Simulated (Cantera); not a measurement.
Source: NASA polynomial tables (part measured, part estimated), evaluated in Cantera. Values are per mole of reaction as written; species without (g) are pure solids or liquids, kept so even where they would boil at 1 bar. VN, VO: taken at fixed stoichiometry.

3 H₂O₂(g) + 4 VN = 2 N₂O(g) + 3 H₂(g) + 4 VO, with ΔH° = -286.3 kJ and ΔS° = 136.1 J/K at 300 K.

**Question.** How far is the shortcut ΔG° ≈ ΔH°(300 K) − T·ΔS°(300 K) from the full temperature-dependent value at 525, 575, 625, 675, 725, 775, 825, 875, 925, 975, 1025 K?

**Answer.** 
| T (K) | shortcut (kJ) | full (kJ) | difference (kJ) | difference in log10 K |
|---|---|---|---|---|
| 525 | -357.7 | -361.9 | 4.2 | -0.42 |
| 575 | -364.5 | -370.5 | 6.0 | -0.55 |
| 625 | -371.3 | -379.3 | 8.0 | -0.67 |
| 675 | -378.1 | -388.2 | 10.1 | -0.78 |
| 725 | -384.9 | -397.3 | 12.4 | -0.89 |
| 775 | -391.7 | -406.6 | 14.9 | -1.00 |
| 825 | -398.5 | -416.0 | 17.5 | -1.11 |
| 875 | -405.3 | -425.5 | 20.2 | -1.20 |
| 925 | -412.1 | -435.1 | 23.0 | -1.30 |
| 975 | -418.9 | -444.9 | 26.0 | -1.39 |
| 1025 | -425.7 | -454.7 | 29.0 | -1.48 |
The shortcut ignores the heat-capacity change of the reaction.
